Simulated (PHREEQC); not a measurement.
2.1 mol of Quartz (SiO2) reacts with 1 kg of water at 25 °C by the database's rate law, with 72 m² per mol, salt factor 1. Oxygen is held at 0.21 atm. CO2 from the air is kept out. Precipitation was switched off in this run.

All values are PHREEQC results (ion-association model, phreeqc.dat), not measurements.

```tsv
time (s)	pH	dissolved Si (mol/kgw)	SI of Quartz
1250000	6.99	3.77e-6	-1.44
2500000	6.98	7.40e-6	-1.15
3750000	6.97	1.09e-5	-0.98
6250000	6.95	1.75e-5	-0.78
7500000	6.94	2.07e-5	-0.70
8750000	6.93	2.37e-5	-0.65
1.12e7	6.92	2.94e-5	-0.55
1.25e7	6.91	3.21e-5	-0.51
1.38e7	6.91	3.47e-5	-0.48
1.50e7	6.90	3.73e-5	-0.45
1.62e7	6.90	3.97e-5	-0.42
1.88e7	6.89	4.43e-5	-0.37
2.00e7	6.89	4.65e-5	-0.35
```

Species that the database lacks are ignored.
